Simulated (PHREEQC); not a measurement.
0.39 mol of Pyrite (FeS2) reacts with 1 kg of water holding 0.012 mol NaOH and 0.079 mol Na2SO4 at 25 °C by the database's rate law, with log area -0.1 (m² per mol), exponents 0.67, 0.5 (O2) and -0.11 (H+). Oxygen is held at 0.21 atm. The system is closed to CO2. Only these solids could form: Hematite.

All values are PHREEQC results (ion-association model, phreeqc.dat), not measurements.

```
time (s)     pH  dissolved Fe (mol/kgw)  dissolved S (mol/kgw)  Hematite (mol)
--------  -----  ----------------------  ---------------------  --------------
2000      11.92                2.77e-12                 0.0790         6.37e-7
3170      11.92                2.77e-12                 0.0790         1.01e-6
5020      11.92                2.77e-12                 0.0790         1.60e-6
7960      11.92                2.77e-12                 0.0790         2.53e-6
12600     11.92                2.76e-12                 0.0790         4.01e-6
20000     11.92                2.76e-12                 0.0790         6.37e-6
31700     11.92                2.75e-12                 0.0790         1.01e-5
50200     11.92                2.74e-12                 0.0791         1.60e-5
79600     11.91                2.72e-12                 0.0791         2.53e-5
126000    11.91                2.70e-12                 0.0792         4.01e-5
200000    11.90                2.65e-12                 0.0793         6.35e-5
317000    11.89                2.59e-12                 0.0794        0.000101
502000    11.87                2.48e-12                 0.0796        0.000159
796000    11.84                2.31e-12                 0.0800        0.000251
1260000   11.79                2.04e-12                 0.0806        0.000395
2000000   11.69                1.63e-12                 0.0815        0.000619
```

Hematite from the start (pH 11.92).
